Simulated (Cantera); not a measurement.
Stirred combustor or abatement burner

A perfectly stirred reactor is fed with 3.32 % C₂H₄, 20.3 % O₂, 76.4 % N₂, at 1.01 bar; it is adiabatic with a 575 K inlet, and is followed from long to short residence time, starting on the burning branch (τ in s: 0.22, 0.075, 0.025, 0.0086, 0.0029, 0.00099, 0.00034, 0.00011, 3.9e-05).

Computed with Cantera and GRI-Mech 3.0 (53 species, 325 reactions). GRI-Mech 3.0 was tuned for natural gas; its chemistry of ethylene as a main component is partial and can be far from experiment.

| τ (s) | T (K) | x C₂H₄ | x O₂ | x H₂O | x C₂H₆ | x H₂O₂ | x CH₂CO | x NO |
|---|---|---|---|---|---|---|---|---|
| 0.22 | 1797 | 2.74e-6 | 0.103 | 0.0658 | <1e-12 | 4.23e-8 | 1.58e-6 | 4.02e-5 |
| 0.075 | 1792 | 5.22e-6 | 0.103 | 0.0656 | 2.86e-12 | 6.47e-8 | 3.33e-6 | 3.10e-5 |
| 0.025 | 1783 | 9.67e-6 | 0.103 | 0.0652 | 1.00e-11 | 1.01e-7 | 6.77e-6 | 2.33e-5 |
| 0.0086 | 1767 | 1.74e-5 | 0.104 | 0.0646 | 3.19e-11 | 1.56e-7 | 1.29e-5 | 1.66e-5 |
| 0.0029 | 1737 | 3.23e-5 | 0.104 | 0.0636 | 1.09e-10 | 2.43e-7 | 2.39e-5 | 1.18e-5 |
| 0.00099 | 1689 | 6.43e-5 | 0.105 | 0.0623 | 4.57e-10 | 3.85e-7 | 4.33e-5 | 9.01e-6 |
| 0.00034 | 1614 | 0.000152 | 0.108 | 0.0605 | 3.03e-9 | 6.56e-7 | 8.27e-5 | 6.13e-6 |
| 0.00011 | 1479 | 0.000665 | 0.118 | 0.0576 | 9.31e-8 | 1.54e-6 | 0.000242 | 1.74e-6 |
| 3.9e-5 | 575 | 0.0332 | 0.203 | <1e-12 | <1e-12 | <1e-12 | <1e-12 | <1e-12 |
x: mole fraction; the columns are a selection and need not sum to one.
